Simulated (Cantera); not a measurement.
Standard-state values (1 bar) from the NASA 1993 polynomials, evaluated with Cantera. Values are per mole of reaction as written; species without (g) are pure solids or liquids, kept so even where they would boil at 1 bar. ZrN: taken at fixed stoichiometry.

Between 300 and 2598 K, where is each reaction favourable under standard conditions?
- NO2(g) + Zr → ZrN + O2(g)


- NO2(g) + Zr → ZrN + O2(g): ΔG° is -389 kJ at 300 K and -321 kJ at 2598 K; it stays negative (K > 1). ΔH° is -413 kJ and ΔS° -35 J/K at 2598 K.
